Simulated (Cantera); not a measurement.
A closed system holds: 1 mol CuO, 17 mol CO, 0.24 mol N₂, 0.75 mol CH₄, held at 2273 K and 13.3 mbar.

Equilibrium computed with Cantera from the NASA thermochemical tables; the gas is ideal and each condensed phase is pure. Candidate condensed phases: C, C₆H₆, C₇H₈, C₈H₁₈, Cu, CuO, Cu(OH)₂, Cu₂O, H₂O; 139 gas species. Rates play no part.

Base state: CO 0.850, H₂ 0.0602, Cu 0.0483, H 0.0179, N₂ 0.0116, CO₂ 0.00856, H₂O 0.00334, OH 0.000154 (mole fractions); condensed: gas only.

Problem. What changes in the equilibrium state with this change: pressure from 13.3 mbar to 1.33 mbar?

Solution. 
```
species    before     after
-------  --------  --------
CO          0.850     0.836
H          0.0179    0.0485
Cu         0.0483    0.0476
H₂         0.0602    0.0444
N₂         0.0116    0.0114
O         3.13e-5  0.000320
NO        3.35e-6   1.07e-5
OH       0.000154  0.000427
H₂O       0.00334   0.00252
```
